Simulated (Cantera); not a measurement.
Input (Python, Cantera):

```python
import numpy as np
import cantera as ct

gas = ct.Solution("gri30.yaml")
gas.TPX = 1000, 310000, {'C2H6': 0.0037, 'O2': 0.022, 'N2': 1}
inlet = ct.Reservoir(gas, clone=True)

reactor = ct.IdealGasConstPressureReactor(gas, energy="off", clone=False)
exhaust = ct.Reservoir(gas, clone=True)
tau = [1.9, 0.76, 0.31, 0.12, 0.05, 0.02, 0.0081, 0.0032][0]
for a, b in ((inlet, reactor), (reactor, exhaust)):
    ct.MassFlowController(a, b, mdot=lambda t: reactor.mass / tau)
net = ct.ReactorNet([reactor])
show = ['C2H6', 'O2', 'NO', 'OH', 'CH2O', 'HCN', 'C2H2']

rows = []
print(f"{'tau/s':>10s}{'T/K':>9s}" + "".join(f"{s:>11s}" for s in show))
for tau in [1.9, 0.76, 0.31, 0.12, 0.05, 0.02, 0.0081, 0.0032]:
    net.initial_time = 0.0
    net.advance(30 * tau)
    before = gas.X
    net.advance(40 * tau)
    drift = np.max(np.abs(gas.X - before) / (gas.X + 1e-9))
    rows.append([gas.T, *gas[show].X, drift])
    print(f"{tau:10.3e}{gas.T:9.1f}" + "".join(f"{x:11.3e}" for x in gas[show].X))
```

Result:

```
     tau/s      T/K       C2H6         O2         NO         OH       CH2O        HCN       C2H2
 1.900e+00   1000.0  4.804e-05  1.029e-02  3.282e-11  1.734e-07  9.355e-06  1.164e-12  2.980e-06
 7.600e-01   1000.0  8.989e-05  1.126e-02  1.390e-11  2.267e-07  1.692e-05  9.721e-13  5.518e-06
 3.100e-01   1000.0  1.739e-04  1.270e-02  5.333e-12  2.793e-07  3.000e-05  7.772e-13  9.935e-06
 1.200e-01   1000.0  3.777e-04  1.492e-02  1.448e-12  3.144e-07  5.179e-05  4.000e-13  1.592e-05
 5.000e-02   1000.0  9.943e-04  1.812e-02  1.293e-13  2.362e-07  6.858e-05  5.183e-14  1.444e-05
 2.000e-02   1000.0  3.607e-03  2.145e-02  1.274e-20  7.571e-12  4.521e-08  3.068e-24  2.142e-13
 8.100e-03   1000.0  3.607e-03  2.145e-02  1.761e-21  2.771e-12  1.030e-08  1.053e-24  2.137e-14
 3.200e-03   1000.0  3.607e-03  2.145e-02  3.532e-22  1.378e-12  2.300e-09  3.454e-25  2.243e-15
```

Cantera simulation using GRI-Mech 3.0 (53 species, 325 reactions); the numbers are that mechanism's predictions, not measurements.
